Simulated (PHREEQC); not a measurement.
PHREEQC input (ion-association model, wateq4f.dat):

```
SOLUTION_SPECIES
  PO4-3 + 3H+ = H3PO4  # constants of phreeqc.dat
    -log_k 21.721
    -delta_h -10.1 kJ
SOLUTION 1
  temp 20
  units mol/kgw
  pH 7 charge
  N(-3) 0.004
  Si 5.9e-06
  P 0.00015
  K 0.00045
END
```

Output (species under 1e-08 mol/kgw left out):

```
Initial solution 1.

-----------------------------Solution composition------------------------------

	Elements           Molality       Moles

	K                 4.500e-04   4.500e-04
	N(-3)             4.000e-03   4.000e-03
	P                 1.500e-04   1.500e-04
	Si                5.900e-06   5.900e-06

----------------------------Description of solution----------------------------

                                       pH  =  10.690      Charge balance
                                       pe  =   4.000
                        Activity of water  =   1.000
                 Ionic strength (mol/kgw)  =   8.080e-04
                       Mass of water (kg)  =   1.000e+00
                 Total alkalinity (eq/kg)  =   4.300e-03
                       Temperature (°C)  =  20.00
                  Electrical balance (eq)  =  -9.522e-16
 Percent error, 100*(Cat-|An|)/(Cat+|An|)  =  -0.00
                               Iterations  =   8
                                  Total H  = 1.110251e+02
                                  Total O  = 5.550718e+01

----------------------------Distribution of species----------------------------

                                               Log       Log       Log    mole V
   Species          Molality    Activity  Molality  Activity     Gamma  cm³/mol

   OH-             3.430e-04   3.322e-04    -3.465    -3.479    -0.014     (0)
   H2O             5.551e+01   9.999e-01     1.744    -0.000     0.000     18.05
K             4.500e-04
   K+              4.499e-04   4.357e-04    -3.347    -3.361    -0.014     (0)
   KHPO4-          1.131e-07   1.096e-07    -6.946    -6.960    -0.014     (0)
N(-3)         4.000e-03
   NH3             3.799e-03   3.799e-03    -2.420    -2.420     0.000     (0)
   NH4+            2.015e-04   1.951e-04    -3.696    -3.710    -0.014     (0)
P             1.500e-04
   HPO4-2          1.464e-04   1.290e-04    -3.834    -3.889    -0.055     (0)
   PO4-3           3.418e-06   2.571e-06    -5.466    -5.590    -0.124     (0)
   KHPO4-          1.131e-07   1.096e-07    -6.946    -6.960    -0.014     (0)
   H2PO4-          4.510e-08   4.370e-08    -7.346    -7.360    -0.014     (0)
Si            5.900e-06
   H3SiO4-         5.072e-06   4.913e-06    -5.295    -5.309    -0.014     (0)
   H4SiO4          8.148e-07   8.149e-07    -6.089    -6.089     0.000     (0)
   H2SiO4-2        1.326e-08   1.169e-08    -7.877    -7.932    -0.055     (0)

------------------------------Saturation indices-------------------------------

  Phase               SI** log IAP   log K(293 K,   1 atm)

  Chalcedony       -2.48     -6.09   -3.61  SiO2
  Cristobalite     -2.43     -6.09   -3.66  SiO2
  H2(g)           -29.38    -32.51   -3.13  H2
  H2O(g)           -1.64     -0.00    1.64  H2O
  NH3(g)           -4.29     -2.42    1.87  NH3
  O2(g)           -26.15    -29.01   -2.85  O2
  Quartz           -2.03     -6.09   -4.06  SiO2
  Silicagel        -3.02     -6.09   -3.07  SiO2
  SiO2(a)          -3.34     -6.09   -2.75  SiO2

**For a gas, SI = log10(fugacity). Fugacity = pressure * phi / 1 atm.
  For ideal gases, phi = 1.
```

This is a speciation only: nothing precipitates in the calculation. Species that the database lacks are ignored. H3PO4, which wateq4f.dat lacks, is added to it with the constant of phreeqc.dat. Rows of some solids may be left out of the saturation table. The pe isn't typed and stays at its default of 4, so the indices of metals, sulfur and redox gases mean little.
